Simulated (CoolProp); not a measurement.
A single-stage vapour-compression cycle with the fluid: evaporating at 291.15 K (dew point), condensing at 331.15 K (bubble point), superheat 2 K, subcooling 8 K, compressor efficiency 0.75, no pressure losses. The same conditions are run with several fluids, on thermodynamics alone (safety and materials aside).

Values from CoolProp's reference Helmholtz-energy equation of state of each fluid (R1233zd(E): Akasaka 2022; R1132(E): Akasaka 2024; R1336mzz(E): Akasaka 2023; R1224YDZ: Akasaka 2023; propylene: Lemmon 2013; R1234ze(Z): Akasaka 2019).

```tsv
fluid	cooling COP	pressure ratio	discharge temperature (K)	refrigerating effect (kJ/kg)	volumetric capacity (kJ/m³)
R1233zd(E)	4.92	3.67	338.3	157	885
R1132(E)	4.17	?	354.3	165	?
R1336mzz(E)	4.67	3.59	331.2	?	1180
R1224YDZ	4.84	3.64	334.2	132	969
propylene	?	?	347.4	?	?
R1234ze(Z)	4.91	3.54	?	170	1170
```

**Question.** Complete the blanks.

**Answer.** 
- R1132(E), pressure ratio: 2.61
- R1132(E), volumetric capacity (kJ/m³): 7460
- R1336mzz(E), refrigerating effect (kJ/kg): 110
- propylene, cooling COP: 4.42
- propylene, pressure ratio: 2.51
- propylene, refrigerating effect (kJ/kg): 263
- propylene, volumetric capacity (kJ/m³): 5280
- R1234ze(Z), discharge temperature (K): 341.4

The compression ends wet for: R1336mzz(E).
